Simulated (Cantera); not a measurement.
## Stirred combustor or abatement burner

A perfectly stirred reactor is fed with C2H6 : O2 : N2 = 1 : 2.5 : 21.2 (molar parts), equivalence ratio 1.4, at 0.513 atm; it is adiabatic with a 698 K inlet, and is followed from long to short residence time, starting on the burning branch (τ in s: 0.035, 0.012, 0.0039, 0.0013, 0.00043, 0.00014, 4.7e-05, 1.6e-05, 5.3e-06).

Model: GRI-Mech 3.0 (53 species, 325 reactions), integrated in Cantera.

```csv
τ (s),T (K),x C2H6,x O2,x H,x HCO,x CO,x H2O,x H2O2
0.035,1658,2.35e-5,0.000924,0.000677,2.62e-7,0.0415,0.0834,4.64e-9
0.012,1642,5.40e-5,0.00197,0.000900,7.20e-7,0.0427,0.0835,1.07e-8
0.0039,1593,0.000178,0.00567,0.000933,2.09e-6,0.0460,0.0826,3.58e-8
0.0013,698,0.0405,0.101,<1e-12,<1e-12,<1e-12,<1e-12,<1e-12
0.00043,698,0.0405,0.101,<1e-12,<1e-12,<1e-12,<1e-12,<1e-12
0.00014,698,0.0405,0.101,<1e-12,<1e-12,<1e-12,<1e-12,<1e-12
4.7e-5,698,0.0405,0.101,<1e-12,<1e-12,<1e-12,<1e-12,<1e-12
1.6e-5,698,0.0405,0.101,<1e-12,<1e-12,<1e-12,<1e-12,<1e-12
5.3e-6,698,0.0405,0.101,<1e-12,<1e-12,<1e-12,<1e-12,<1e-12
```
x: mole fraction; the columns are a selection and need not sum to one.
